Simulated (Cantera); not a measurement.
**CH3SiCl3 + C2H4 + H2 + HCl (silicon carbide growth)**

Input: 1 mol CH3SiCl3, 0.13 mol C2H4, 690 mol H2, 0.13 mol HCl.

Method: chemical equilibrium by Gibbs-energy minimisation in Cantera with the NASA 1993 tables (ideal gas, pure condensed phases). Candidate condensed phases: C, C6H6, C7H8, C8H18, Si, SiC; 109 gas species. The feed counts by its element totals alone. The tables' values for SiCl3 are old estimates. The numbers say what is thermodynamically allowed, not how fast it happens.

Stable condensed phases:

```
T in K \ P in Pa
            100    240    560   1300   3200   7500  18000  42000 100000
   1475       A      A      A      A      A      A      B      B      B
   1425       A      A      A      A      A      A      B      B      B
   1375       A      A      A      A      A      A      B      B      B
   1325       A      A      A      A      A      B      B      B      B
   1275       A      A      A      A      A      B      B      B      B
   1225       A      A      A      A      B      B      B      B      B
   1175       A      A      A      A      B      B      B      B      B
   1125       A      A      A      A      B      B      B      B      B
   1075       A      A      A      B      B      B      B      B      B
   1025       A      A      B      B      B      B      B      B      B
    975       A      A      B      B      B      B      B      B      B
```

A: C + SiC; B: SiC.
